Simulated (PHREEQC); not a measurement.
H3BO3 is added in steps, without added water, to 1 kg of water holding 0.0074 mol/kgw NH4HF2, 0.0076 mol/kgw H2SiF6 and 0.0064 mol/kgw HCl, at 25 °C. Oxygen is held at 0.21 atm. CO2 from the air is kept out. Only these solids could form: Chalcedony.

Base run: PHREEQC, ion-association model, phreeqc.dat. Each further column changes one thing. The table gives pH.

```csv
H3BO3 added (mol),base,HCl left out,temperature from 25 to 90 °C,diluted 2-fold with water,no solid may form
0,1.88,2.09,2.05,2.15,1.88
0.006,1.85,2.04,2.06,2.15,1.84
0.012,1.87,2.08,2.05,2.17,1.84
0.018,1.88,2.10,2.03,2.18,1.85
0.024,1.89,2.12,2.01,2.18,1.85
0.03,1.90,2.13,1.99,2.18,1.85
0.036,1.90,2.13,1.98,2.18,1.86
0.042,1.90,2.13,1.98,2.18,1.86
0.048,1.90,2.13,1.97,2.18,1.86
0.054,1.90,2.13,1.96,2.18,1.86
0.06,1.90,2.13,1.96,2.17,1.86
```

SiF6-2 is the database's only silicon fluoride. Real BF4- forms and hydrolyses slowly; the run takes it at equilibrium. At this temperature some constants are extrapolated from 25 °C, and those without enthalpy data are left unchanged. In at least one series the solution becomes supersaturated in solids that the run did not let form, among them Chalcedony.
